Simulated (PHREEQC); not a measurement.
Part of a PHREEQC output (ion-association model, wateq4f.dat) (species under 1e-09 mol/kgw left out):

```
Initial solution 1.

-----------------------------Solution composition------------------------------

	Elements           Molality       Moles

	Al                1.100e-02   1.100e-02
	C(4)              1.800e-03   1.800e-03
	K                 3.600e-03   3.600e-03
	Na                1.100e-02   1.100e-02

----------------------------Description of solution----------------------------

                                       pH  =  10.599      Charge balance
                                       pe  =   4.000
                        Activity of water  =   1.000
                 Ionic strength (mol/kgw)  =   1.565e-02
                       Mass of water (kg)  =   1.000e+00
                 Total alkalinity (eq/kg)  =   4.760e-02
                       Total CO2 (mol/kg)  =   1.800e-03
                       Temperature (°C)  =  25.00
                  Electrical balance (eq)  =   2.559e-12
 Percent error, 100*(Cat-|An|)/(Cat+|An|)  =   0.00
                               Iterations  =   9
                                  Total H  = 1.110573e+02
                                  Total O  = 5.555607e+01

----------------------------Distribution of species----------------------------

                                               Log       Log       Log    mole V
   Species          Molality    Activity  Molality  Activity     Gamma  cm³/mol

   OH-             4.516e-04   3.971e-04    -3.345    -3.401    -0.056     (0)
   H2O             5.551e+01   9.995e-01     1.744    -0.000     0.000     18.07
Al            1.100e-02
   Al(OH)4-        1.100e-02   9.717e-03    -1.959    -2.012    -0.054     (0)
   Al(OH)3         1.295e-07   1.300e-07    -6.888    -6.886     0.002     (0)
C(4)          1.800e-03
   CO3-2           1.199e-03   7.414e-04    -2.921    -3.130    -0.209     (0)
   HCO3-           4.492e-04   3.983e-04    -3.348    -3.400    -0.052     (0)
   NaCO3-          1.493e-04   1.324e-04    -3.826    -3.878    -0.052     (0)
   NaHCO3          2.140e-06   2.148e-06    -5.670    -5.668     0.002     (0)
   CO2             2.250e-08   2.258e-08    -7.648    -7.646     0.002     (0)
K             3.600e-03
   K+              3.600e-03   3.168e-03    -2.444    -2.499    -0.056     (0)
Na            1.100e-02
   Na+             1.085e-02   9.589e-03    -1.965    -2.018    -0.054     (0)
   NaCO3-          1.493e-04   1.324e-04    -3.826    -3.878    -0.052     (0)
   NaHCO3          2.140e-06   2.148e-06    -5.670    -5.668     0.002     (0)

------------------------------Saturation indices-------------------------------

  Phase               SI** log IAP   log K(298 K,   1 atm)

  Al(OH)3(a)       -0.75     10.05   10.80  Al(OH)3
  Boehmite          1.47     10.05    8.58  AlOOH
  CO2(g)           -6.18     -7.65   -1.47  CO2
  Diaspore          3.18     10.05    6.88  AlOOH
  Gibbsite          1.94     10.05    8.11  Al(OH)3
  H2(g)           -29.20    -32.35   -3.15  H2
  H2O(g)           -1.51     -0.00    1.51  H2O
  Nahcolite        -4.87     -5.42   -0.55  NaHCO3
  Natron           -5.86     -7.17   -1.31  Na2CO3:10H2O
  O2(g)           -24.79    -27.69   -2.89  O2
  Thermonatrite    -7.29     -7.17    0.12  Na2CO3:H2O
  Trona           -11.79    -12.58   -0.80  NaHCO3:Na2CO3:2H2O

**For a gas, SI = log10(fugacity). Fugacity = pressure * phi / 1 atm.
  For ideal gases, phi = 1.
```

Question: What share of the Na does its main species hold, and what mean charge does dissolved Na carry?

Answer: Na+ holds 99 % of the Na; over all its species the charge per Na is 0.97.

This is a speciation only: nothing precipitates in the calculation. The solution is supersaturated, for example in Boehmite (slow to form), Gibbsite (slow to form), so a real one may precipitate; this is no full list. Rows of some solids may be left out of the saturation table. The pe isn't typed and stays at its default of 4, so the indices of metals, sulfur and redox gases mean little.
